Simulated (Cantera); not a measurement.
Cantera run, input and output.

```python
import numpy as np
import cantera as ct

gas = ct.Solution("gri30.yaml")
gas.TPX = 475, 60000, {'C2H4': 1, 'O2': 2.73, 'N2': 10.3}
flame = ct.FreeFlame(gas, width=0.057)
flame.set_refine_criteria(ratio=3, slope=0.08, curve=0.16)
flame.transport_model = "mixture-averaged"
flame.solve(loglevel=0, auto=True)
z, T = flame.grid, flame.T
thick = (T[-1] - T[0]) / np.gradient(T, z).max()
show = ['C2H4', 'O2', 'HO2', 'O', 'HCN', 'NO']
print(f"laminar burning velocity  {flame.velocity[0] * 100:.3f} cm/s")
print(f"burnt temperature         {T[-1]:.1f} K")
print(f"thermal thickness         {thick * 1e3:.4f} mm")
print(f"grid points               {len(z)}")
z0 = z[flame.heat_release_rate.argmax()]
print(f"{'z/mm':>9s}{'T/K':>9s}{'u/(m/s)':>9s}" + "".join(f"{s:>11s}" for s in show))
rows = []
for k in (-3, -2, -1.5, -1, -0.5, -0.25, 0, 0.25, 0.5, 1, 2, 4, 8):
    zz = z0 + k * thick
    rows.append([k * thick, np.interp(zz, z, T), np.interp(zz, z, flame.velocity),
                 *(np.interp(zz, z, flame.X[gas.species_index(s)]) for s in show)])
    print(f"{rows[-1][0] * 1e3:9.3f}{rows[-1][1]:9.1f}{rows[-1][2]:9.3f}" + "".join(f"{x:11.3e}" for x in rows[-1][3:]))
```

It prints:

```
laminar burning velocity  194.559 cm/s
burnt temperature         2448.7 K
thermal thickness         0.3758 mm
grid points               156
     z/mm      T/K  u/(m/s)       C2H4         O2        HO2          O        HCN         NO
   -1.127    475.0    1.946  7.126e-02  1.945e-01  2.255e-08  3.026e-13  4.066e-13  2.832e-12
   -0.752    475.2    1.948  7.121e-02  1.944e-01  7.051e-07  5.471e-11  1.982e-11  9.063e-11
   -0.564    476.0    1.954  7.112e-02  1.941e-01  4.309e-06  8.921e-10  1.663e-10  5.984e-10
   -0.376    488.0    2.010  7.066e-02  1.927e-01  4.956e-05  3.266e-08  3.524e-09  8.837e-09
   -0.188    748.7    3.138  6.120e-02  1.721e-01  5.600e-04  1.043e-05  1.961e-07  3.904e-07
   -0.094   1201.2    5.143  3.847e-02  1.314e-01  7.432e-04  1.979e-04  1.012e-06  1.784e-06
    0.000   1638.3    7.161  1.221e-02  8.436e-02  3.158e-04  1.129e-03  3.274e-06  5.408e-06
    0.094   1888.8    8.336  1.478e-03  5.175e-02  5.484e-05  3.255e-03  5.672e-06  1.201e-05
    0.188   1971.1    8.703  7.446e-05  3.546e-02  9.212e-06  5.940e-03  4.424e-06  1.875e-05
    0.376   2009.9    8.831  7.543e-08  2.477e-02  3.599e-06  7.928e-03  1.012e-06  2.580e-05
    0.752   2049.3    8.949  1.127e-12  2.025e-02  2.881e-06  7.903e-03  4.733e-08  3.169e-05
    1.503   2098.5    9.124  2.599e-17  1.822e-02  2.449e-06  7.079e-03  6.759e-10  4.117e-05
    3.006   2165.0    9.367  6.150e-24  1.634e-02  2.019e-06  5.790e-03  9.354e-12  5.973e-05
```

Cantera simulation using GRI-Mech 3.0 (53 species, 325 reactions); the numbers are that mechanism's predictions, not measurements. GRI-Mech 3.0 was tuned for natural gas; its chemistry of ethylene as a main component is partial and can be far from experiment. Burning velocities carry a grid error of a few per cent, more on coarse grids.
